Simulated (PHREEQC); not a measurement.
PHREEQC input (ion-association model, phreeqc.dat):

```
SOLUTION 1
  temp 9
  units mol/kgw
  pH 7 charge
  P 0.11089
  Na 0.03378
  Cl 0.032
END
```

Output (species under 1e-10 mol/kgw left out):

```
Initial solution 1.

-----------------------------Solution composition------------------------------

	Elements           Molality       Moles

	Cl                3.200e-02   3.200e-02
	Na                3.378e-02   3.378e-02
	P                 1.109e-01   1.109e-01

----------------------------Description of solution----------------------------

                                       pH  =   1.593      Charge balance
                                       pe  =   4.000
    Specific Conductance (µS/cm,   9°C)  = 8935
                        Density (g/cm³)  =   1.00730
                               Volume (L)  =   1.00544
                        Activity of water  =   0.996
                 Ionic strength (mol/kgw)  =   6.390e-02
                       Mass of water (kg)  =   1.000e+00
                 Total alkalinity (eq/kg)  =  -1.091e-01
                       Temperature (°C)  =   9.00
                  Electrical balance (eq)  =  -7.927e-14
 Percent error, 100*(Cat-|An|)/(Cat+|An|)  =  -0.00
                               Iterations  =  11
                                  Total H  = 1.113433e+02
                                  Total O  = 5.594978e+01

----------------------------Distribution of species----------------------------

                                               Log       Log       Log    mole V
   Species          Molality    Activity  Molality  Activity     Gamma  cm³/mol

   H+              3.012e-02   2.551e-02    -1.521    -1.593    -0.072      0.00
   H2O             5.551e+01   9.965e-01     1.744    -0.002     0.000     18.02
Cl            3.200e-02
   Cl-             3.200e-02   2.567e-02    -1.495    -1.590    -0.096     17.48
Na            3.378e-02
   Na+             3.378e-02   2.753e-02    -1.471    -1.560    -0.089     -2.24
   NaHPO4-         3.791e-09   3.103e-09    -8.421    -8.508    -0.087     37.52
P             1.109e-01
   H3PO4           7.899e-02   8.016e-02    -1.102    -1.096     0.006     46.29
   H2PO4-          3.190e-02   2.611e-02    -1.496    -1.583    -0.087     33.77
   HPO4-2          1.312e-07   5.781e-08    -6.882    -7.238    -0.356      7.73
   NaHPO4-         3.791e-09   3.103e-09    -8.421    -8.508    -0.087     37.52

------------------------------Saturation indices-------------------------------

  Phase               SI** log IAP   log K(282 K,   1 atm)

  H2(g)           -11.21    -14.26   -3.05  H2
  H2O(g)           -1.94     -0.00    1.94  H2O
  Halite           -4.71     -3.15    1.56  NaCl
  O2(g)           -66.56    -69.31   -2.76  O2

**For a gas, SI = log10(fugacity). Fugacity = pressure * phi / 1 atm.
  For ideal gases, phi = 1.
```

This is a speciation only: nothing precipitates in the calculation. Constants without temperature data keep their 25 °C values here. Rows of some solids may be left out of the saturation table. The pe isn't typed and stays at its default of 4, so the indices of metals, sulfur and redox gases mean little. Solids whose constants lack an enthalpy keep their 25 °C log K in the table.
